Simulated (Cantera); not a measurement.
Source: NASA polynomial tables (part measured, part estimated), evaluated in Cantera. Values are per mole of reaction as written; species without (g) are pure solids or liquids, kept so even where they would boil at 1 bar.

3 H2O(g) + 2 Cr2N = 2 NH3(g) + 4 Cr + O3(g), with ΔH° = 1026.4 kJ and ΔS° = 22.5 J/K at 300 K.

Problem. How far is the shortcut ΔG° ≈ ΔH°(300 K) − T·ΔS°(300 K) from the full temperature-dependent value at 1025, 1075, 1125, 1175, 1225, 1275, 1325, 1375, 1425, 1475 K?

Solution. 
| T (K) | shortcut (kJ) | full (kJ) | difference (kJ) | difference in log10 K |
|---|---|---|---|---|
| 1025 | 1003.3 | 1015.3 | -11.9 | 0.61 |
| 1075 | 1002.2 | 1015.3 | -13.1 | 0.64 |
| 1125 | 1001.1 | 1015.4 | -14.3 | 0.67 |
| 1175 | 999.9 | 1015.5 | -15.6 | 0.69 |
| 1225 | 998.8 | 1015.6 | -16.8 | 0.72 |
| 1275 | 997.7 | 1015.8 | -18.1 | 0.74 |
| 1325 | 996.6 | 1015.9 | -19.3 | 0.76 |
| 1375 | 995.4 | 1016.0 | -20.6 | 0.78 |
| 1425 | 994.3 | 1016.2 | -21.9 | 0.80 |
| 1475 | 993.2 | 1016.3 | -23.1 | 0.82 |
The shortcut ignores the heat-capacity change of the reaction.
